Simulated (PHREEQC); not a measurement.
PHREEQC input (ion-association model, wateq4f.dat):

```
SOLUTION 1
  temp 76
  units mmol/kgw
  pH 7 charge
  S(6) 3.935
  Zn 0.035
  Cl 44
  Cu(2) 22
END
```

Output (species under 1e-08 mol/kgw left out):

```
Initial solution 1.

-----------------------------Solution composition------------------------------

	Elements           Molality       Moles

	Cl                4.400e-02   4.400e-02
	Cu(2)             2.200e-02   2.200e-02
	S(6)              3.935e-03   3.935e-03
	Zn                3.500e-05   3.500e-05

----------------------------Description of solution----------------------------

                                       pH  =   2.274      Charge balance
                                       pe  =   4.000
                        Activity of water  =   0.999
                 Ionic strength (mol/kgw)  =   5.923e-02
                       Mass of water (kg)  =   1.000e+00
                 Total alkalinity (eq/kg)  =  -7.800e-03
                       Temperature (°C)  =  76.00
                  Electrical balance (eq)  =   2.091e-11
 Percent error, 100*(Cat-|An|)/(Cat+|An|)  =   0.00
                               Iterations  =   8
                                  Total H  = 1.110202e+02
                                  Total O  = 5.552196e+01

----------------------------Distribution of species----------------------------

                                               Log       Log       Log    mole V
   Species          Molality    Activity  Molality  Activity     Gamma  cm³/mol

   H+              6.385e-03   5.321e-03    -2.195    -2.274    -0.079      0.00
   H2O             5.551e+01   9.988e-01     1.744    -0.001     0.000     18.49
Cl            4.400e-02
   Cl-             3.816e-02   2.989e-02    -1.418    -1.524    -0.106     (0)
   CuCl+           5.609e-03   4.418e-03    -2.251    -2.355    -0.104     (0)
   CuCl2           1.120e-04   1.136e-04    -3.951    -3.945     0.006     (0)
   ZnCl+           7.504e-06   5.911e-06    -5.125    -5.228    -0.104     (0)
   ZnCl2           2.174e-07   2.204e-07    -6.663    -6.657     0.006     (0)
   CuCl3-          3.308e-08   2.606e-08    -7.480    -7.584    -0.104     (0)
   ZnCl3-          1.219e-08   9.598e-09    -7.914    -8.018    -0.104     (0)
Cu(2)         2.200e-02
   Cu+2            1.523e-02   6.511e-03    -1.817    -2.186    -0.369     (0)
   CuCl+           5.609e-03   4.418e-03    -2.251    -2.355    -0.104     (0)
   CuSO4           1.051e-03   1.066e-03    -2.978    -2.972     0.006     (0)
   CuCl2           1.120e-04   1.136e-04    -3.951    -3.945     0.006     (0)
   CuCl3-          3.308e-08   2.606e-08    -7.480    -7.584    -0.104     (0)
   CuOH+           1.552e-08   1.222e-08    -7.809    -7.913    -0.104     (0)
   Cu2(OH)2+2      1.247e-08   4.934e-09    -7.904    -8.307    -0.403     (0)
S(6)          3.935e-03
   SO4-2           1.466e-03   5.935e-04    -2.834    -3.227    -0.393     (0)
   HSO4-           1.415e-03   1.123e-03    -2.849    -2.950    -0.101     (0)
   CuSO4           1.051e-03   1.066e-03    -2.978    -2.972     0.006     (0)
   ZnSO4           2.066e-06   2.095e-06    -5.685    -5.679     0.006     (0)
   Zn(SO4)2-2      1.827e-08   7.226e-09    -7.738    -8.141    -0.403     (0)
Zn            3.500e-05
   Zn+2            2.518e-05   1.077e-05    -4.599    -4.968    -0.369     (0)
   ZnCl+           7.504e-06   5.911e-06    -5.125    -5.228    -0.104     (0)
   ZnSO4           2.066e-06   2.095e-06    -5.685    -5.679     0.006     (0)
   ZnCl2           2.174e-07   2.204e-07    -6.663    -6.657     0.006     (0)
   Zn(SO4)2-2      1.827e-08   7.226e-09    -7.738    -8.141    -0.403     (0)
   ZnCl3-          1.219e-08   9.598e-09    -7.914    -8.018    -0.104     (0)

------------------------------Saturation indices-------------------------------

  Phase               SI** log IAP   log K(349 K,   1 atm)

  Antlerite        -8.98     -0.69    8.29  Cu3(OH)4SO4
  Atacamite        -4.42      0.92    5.34  Cu2(OH)3Cl
  Bianchite        -6.42     -8.20   -1.78  ZnSO4:6H2O
  Brochantite     -13.67      1.67   15.34  Cu4(OH)6SO4
  Chalcanthite     -2.93     -5.42   -2.49  CuSO4:5H2O
  Cu(OH)2          -4.65      2.36    7.01  Cu(OH)2
  CuOCuSO4        -10.77     -3.05    7.72  CuO:CuSO4
  CuSO4            -6.48     -5.41    1.07  CuSO4
  Goslarite        -6.59     -8.20   -1.61  ZnSO4:7H2O
  H2(g)           -12.55    -15.89   -3.34  H2
  H2O(g)           -0.38     -0.00    0.38  H2O
  Langite         -10.88      1.67   12.55  Cu4(OH)6SO4:H2O
  Melanothallite   -7.65     -5.24    2.41  CuCl2
  O2(g)           -43.45    -46.55   -3.10  O2
  Tenorite         -3.63      2.36    5.99  CuO
  Zincite(c)       -9.22     -0.42    8.80  ZnO
  Zincosite        -9.15     -8.19    0.95  ZnSO4
  Zn(OH)2-a       -12.87     -0.42   12.45  Zn(OH)2
  Zn(OH)2-b       -12.17     -0.42   11.75  Zn(OH)2
  Zn(OH)2-c       -12.62     -0.42   12.20  Zn(OH)2
  Zn(OH)2-e       -11.92     -0.42   11.50  Zn(OH)2
  Zn(OH)2-g       -12.13     -0.42   11.71  Zn(OH)2
  Zn2(OH)2SO4     -16.12     -8.62    7.50  Zn2(OH)2SO4
  Zn2(OH)3Cl      -19.84     -4.64   15.20  Zn2(OH)3Cl
  Zn3O(SO4)2      -29.19    -16.81   12.38  ZnO:2ZnSO4
  Zn4(OH)6SO4     -37.86     -9.46   28.40  Zn4(OH)6SO4
  Zn5(OH)8Cl2     -48.20     -9.70   38.50  Zn5(OH)8Cl2
  ZnCl2           -13.18     -8.02    5.16  ZnCl2
  ZnMetal         -34.79    -12.97   21.82  Zn
  ZnO(a)          -11.73     -0.42   11.31  ZnO
  ZnSO4:H2O        -6.49     -8.20   -1.71  ZnSO4:H2O

**For a gas, SI = log10(fugacity). Fugacity = pressure * phi / 1 atm.
  For ideal gases, phi = 1.
```

No solid was allowed to form. Species that the database lacks are ignored. Constants without temperature data keep their 25 °C values here. Rows of some solids may be left out of the saturation table. The pe isn't typed and stays at its default of 4, so the indices of metals, sulfur and redox gases mean little. Solids whose constants lack an enthalpy keep their 25 °C log K in the table.
